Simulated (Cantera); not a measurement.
**Si + N2O + N2 (thermal oxidation and active oxidation of silicon)**

Input: 1 mol Si, a varied amount of N2O, 31 mol N2, held at 75.0 Torr.

Cantera equilibrium calculation (NASA polynomials, part measured and part estimated; ideal gas, pure solids and liquids). Candidate condensed phases: Si, SiO2, Si2N2O, Si3N4; 16 gas species. Mutual solubility and eutectic melting of coexisting phases are not modelled. The tables hold silica as quartz up to 1696 K and as liquid above; real silica turns to tridymite and cristobalite and melts near 1996 K. Kinetics and transport are ignored.

Stable condensed phases:

```
T in K \ n(N2O) in mol
         0.51 0.65 0.83  1.1  1.4  1.8  2.2  2.9
   2148     A    A    A    B    B    B    B    B
   2048     A    A    A    B    B    B    B    B
   1948     C    C    C    B    B    B    B    B
   1848     D    E    E    B    B    B    B    B
   1748     E    E    F    F    F    B    B    B
   1648     E    F    F    F    F    F    B    B
   1548     F    F    F    F    F    F    B    B
   1448     F    F    F    F    F    F    B    B
   1348     F    F    F    F    F    F    B    B
   1248     F    F    F    F    F    F    B    B
   1148     F    F    F    F    F    F    B    B
   1048     F    F    F    F    F    F    B    B
```

A: Si; B: SiO2; C: Si3N4; D: Si2N2O + Si3N4; E: Si2N2O; F: SiO2 + Si2N2O.
